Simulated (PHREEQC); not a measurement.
Part of a PHREEQC output (ion-association model, phreeqc.dat) (species under 1e-09 mol/kgw left out):

```
Initial solution 1.

-----------------------------Solution composition------------------------------

	Elements           Molality       Moles

	F                 3.798e-02   3.798e-02
	Na                3.700e-02   3.700e-02
	S(6)              1.500e-02   1.500e-02
	Si                4.800e-07   4.800e-07

----------------------------Description of solution----------------------------

                                       pH  =   2.632      Charge balance
                                       pe  =   4.000
    Specific Conductance (µS/cm,  20°C)  = 3983
                        Density (g/cm³)  =   1.00071
                               Volume (L)  =   1.00233
                        Activity of water  =   0.998
                 Ionic strength (mol/kgw)  =   5.115e-02
                       Mass of water (kg)  =   1.000e+00
                 Total alkalinity (eq/kg)  =  -3.098e-02
                       Temperature (°C)  =  20.00
                  Electrical balance (eq)  =  -1.265e-16
 Percent error, 100*(Cat-|An|)/(Cat+|An|)  =  -0.00
                               Iterations  =  12
                                  Total H  = 1.110434e+02
                                  Total O  = 5.556622e+01

----------------------------Distribution of species----------------------------

                                               Log       Log       Log    mole V
   Species          Molality    Activity  Molality  Activity     Gamma  cm³/mol

   H+              2.732e-03   2.333e-03    -2.564    -2.632    -0.069      0.00
   H2O             5.551e+01   9.985e-01     1.744    -0.001     0.000     18.05
F             3.798e-02
   HF              2.585e-02   2.616e-02    -1.588    -1.582     0.005     12.26
   F-              1.007e-02   8.173e-03    -1.997    -2.088    -0.091     -1.21
   HF2-            9.578e-04   7.866e-04    -3.019    -3.104    -0.086     21.98
   NaF             1.375e-04   1.391e-04    -3.862    -3.857     0.005      7.06
   SiF6-2          4.800e-07   2.225e-07    -6.319    -6.653    -0.334     42.93
Na            3.700e-02
   Na+             3.586e-02   2.958e-02    -1.445    -1.529    -0.084     -1.49
   NaSO4-          1.004e-03   8.318e-04    -2.998    -3.080    -0.082     15.57
   NaF             1.375e-04   1.391e-04    -3.862    -3.857     0.005      7.06
S(6)          1.500e-02
   SO4-2           1.256e-02   5.795e-03    -1.901    -2.237    -0.336     14.50
   HSO4-           1.438e-03   1.181e-03    -2.842    -2.928    -0.086     40.08
   NaSO4-          1.004e-03   8.318e-04    -2.998    -3.080    -0.082     15.57
Si            4.800e-07
   SiF6-2          4.800e-07   2.225e-07    -6.319    -6.653    -0.334     42.93

------------------------------Saturation indices-------------------------------

  Phase               SI** log IAP   log K(293 K,   1 atm)

  Chalcedony      -10.37    -13.98   -3.61  SiO2
  H2(g)           -13.30    -16.39   -3.09  H2
  H2O(g)           -1.63     -0.00    1.63  H2O
  O2(g)           -58.38    -61.24   -2.85  O2
  Quartz           -9.93    -13.98   -4.06  SiO2
  SiO2(a)         -11.23    -13.98   -2.75  SiO2

**For a gas, SI = log10(fugacity). Fugacity = pressure * phi / 1 atm.
  For ideal gases, phi = 1.
```

Task: What share of the S does its main species hold, and what mean charge does dissolved S carry?

Result: SO4-2 holds 84 % of the S; over all its species the charge per S is -1.84.

This is a speciation only: nothing precipitates in the calculation. SiF6-2 is the database's only silicon fluoride. Rows of some solids may be left out of the saturation table. The pe isn't typed and stays at its default of 4, so the indices of metals, sulfur and redox gases mean little.
